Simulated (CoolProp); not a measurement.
The fluid at 345.19 K and 2.03 MPa is throttled through a valve to 0.883 MPa with no heat exchange. The same conditions are run with several fluids, on thermodynamics alone (safety and materials aside).

Values from CoolProp's reference Helmholtz-energy equation of state of each fluid (decamethylcyclopentasiloxane (D5): Thol 2019; R123: Younglove 1994; o-xylene: Zhou 2012; dodecamethylcyclohexasiloxane (D6): Colonna 2008; isopentane: Lemmon 2006).

```tsv
fluid	temperature change (K)	final density (kg/m³)
decamethylcyclopentasiloxane (D5)	+0.4	905
R123	+0.2	1340
o-xylene	+0.5	836
dodecamethylcyclohexasiloxane (D6)	+0.4	919
isopentane	+0.2	564
```
